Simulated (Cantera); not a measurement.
Cantera with NASA thermochemical tables; ideal gases at 1 bar, condensed phases pure. Values are per mole of reaction as written; species without (g) are pure solids or liquids, kept so even where they would boil at 1 bar.

4 Ti + 3 O2(g) = 2 Ti2O3

| T (K) | ΔH° (kJ) | ΔS° (J/K) | ΔG° (kJ) | log10 K |
|---|---|---|---|---|
| 300 | … | … | … | … |
| 448 | -3037.3 | -572.2 | -2780.9 | 324.24 |
| 498 | -3031.8 | -560.6 | -2752.6 | 288.71 |
| 548 | -3028.9 | -555.0 | -2724.7 | 259.71 |
| 598 | … | … | … | … |
| 648 | … | … | … | … |
| 698 | -3019.4 | -539.7 | -2642.7 | 197.76 |
| 748 | -3016.1 | -535.2 | -2615.8 | 182.66 |
| 798 | -3012.9 | -531.1 | -2589.2 | 169.47 |
| 848 | … | … | … | … |

Q: Some entries are withheld; supply them.

A: 
- 300, ΔH° (kJ): -3041.6
- 300, ΔS° (J/K): -583.2
- 300, ΔG° (kJ): -2866.7
- 300, log10 K: 499.12
- 598, ΔH° (kJ): -3025.8
- 598, ΔS° (J/K): -549.6
- 598, ΔG° (kJ): -2697.1
- 598, log10 K: 235.59
- 648, ΔH° (kJ): -3022.6
- 648, ΔS° (J/K): -544.5
- 648, ΔG° (kJ): -2669.8
- 648, log10 K: 215.20
- 848, ΔH° (kJ): -3009.8
- 848, ΔS° (J/K): -527.2
- 848, ΔG° (kJ): -2562.7
- 848, log10 K: 157.85
